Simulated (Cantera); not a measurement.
Standard-state values (1 bar) from the NASA 1993 polynomials, evaluated with Cantera. Values are per mole of reaction as written; species without (g) are pure solids or liquids, kept so even where they would boil at 1 bar.

**Question.** Between 798 and 1398 K, where is each reaction favourable under standard conditions?
- 4 Cr2O3 + 3 N2(g) ⇌ 8 Cr + 6 NO2(g)
- 4 N2O(g) + CrO3(g) ⇌ CrN + 7 NO(g)
- 2 CrN + 3 O2(g) ⇌ 2 CrO3(g) + 2 N(g)

**Answer.** 
- 4 Cr2O3 + 3 N2(g) ⇌ 8 Cr + 6 NO2(g): ΔG° is 4188 kJ at 798 K and 3806 kJ at 1398 K; it stays positive (K < 1). ΔH° is 4692 kJ and ΔS° 634 J/K at 1398 K.
- 4 N2O(g) + CrO3(g) ⇌ CrN + 7 NO(g): ΔG° is 189 kJ at 798 K and -38 kJ at 1398 K; it changes sign between 1198 and 1298 K. ΔH° is 488 kJ and ΔS° 376 J/K at 1398 K.
- 2 CrN + 3 O2(g) ⇌ 2 CrO3(g) + 2 N(g): ΔG° is 481 kJ at 798 K and 403 kJ at 1398 K; it stays positive (K < 1). ΔH° is 579 kJ and ΔS° 126 J/K at 1398 K.
